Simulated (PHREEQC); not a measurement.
0.083 g of hydrous ferric oxide (600 m²/g; 0.2 weak and 0.005 strong sites per Fe, Dzombak-Morel constants, diffuse double layer) in 1 kg of water with 0.01 mol/kgw of an inert sodium salt and 1.8e-06 mol/kgw CuCl2 and 0.00021 mol/kgw BaCl2, at 25 °C; the pH is set by adding NaOH or the inert anion's acid. Oxygen is held at 0.21 atm. No CO2 enters from the air. No solid was allowed to form.

Base run: PHREEQC, ion-association model, wateq4f.dat. Each further column changes one thing. The table gives Cu sorbed (%).

| pH | base | no electrostatic term (-no_edl) | background salt from 0.01 to 0.001 mol/kgw | oxide from 0.083 to 0.42 g/kgw | 0.00056 mol/kgw ZnCl2 added |
|---|---|---|---|---|---|
| 3 | 0.0 | 0.0 | 0.0 | 0.1 | 0.0 |
| 3.67 | 0.2 | 0.3 | 0.2 | 1.1 | 0.2 |
| 5 | 31.6 | 52.7 | 27.4 | 71.1 | 24.5 |
| 5.67 | 85.4 | ? | 83.9 | 97.3 | 63.6 |
| 6.33 | 98.8 | 99.4 | 98.7 | 99.8 | 92.4 |
| 7.67 | 99.7 | 99.8 | 99.7 | ? | 71.1 |
| 8.33 | 99.4 | ? | 99.4 | 99.9 | 17.0 |
| 9 | 99.2 | ? | 99.2 | 99.8 | ? |
| 10.33 | 81.3 | 15.5 | 79.2 | 99.2 | 4.6 |
| 11 | 22.2 | 1.4 | ? | 98.5 | 4.3 |

**Question.** Some entries are withheld; supply them.

**Answer.** 
- 5.67, no electrostatic term (-no_edl): 94.0
- 7.67, oxide from 0.083 to 0.42 g/kgw: 100.0
- 8.33, no electrostatic term (-no_edl): 99.3
- 9, no electrostatic term (-no_edl): 95.2
- 9, 0.00056 mol/kgw ZnCl2 added: 5.6
- 11, background salt from 0.01 to 0.001 mol/kgw: 19.8

In at least one series the solution becomes supersaturated in solids that the run did not let form, among them Tenorite. The database's constant for dissolved Cu(OH)2 is higher than later reviews accept. The oxide is taken as insoluble; below pH 4 it would dissolve.
